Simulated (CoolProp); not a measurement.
The fluid at 293.15 K and 0.0444 MPa is compressed adiabatically to 0.214 MPa with isentropic efficiency 0.8. The same conditions are run with several fluids, on thermodynamics alone (safety and materials aside).

Values from CoolProp's reference Helmholtz-energy equation of state of each fluid (R1336mzz(Z): McLinden 2020; ammonia: Gao 2020; R1224YDZ: Akasaka 2023; CHF3 (R23): Penoncello 2003; normal hydrogen: Leachman 2009).

| fluid | work (kJ/kg) | final temperature (K) | final density (kg/m³) |
|---|---|---|---|
| R1336mzz(Z) | ? | 331.2 | ? |
| ammonia | ? | 445.6 | 0.989 |
| R1224YDZ | ? | ? | 11.9 |
| CHF3 (R23) | 77.2 | ? | 4.63 |
| normal hydrogen | 3000 | ? | 0.103 |

Problem. What belongs in the gaps?

Solution. 
- R1336mzz(Z), work (kJ/kg): 29.1
- R1336mzz(Z), final density (kg/m³): 13.9
- ammonia, work (kJ/kg): 336
- R1224YDZ, work (kJ/kg): 33.1
- R1224YDZ, final temperature (K): 338.4
- CHF3 (R23), final temperature (K): 391.5
- normal hydrogen, final temperature (K): 500.9
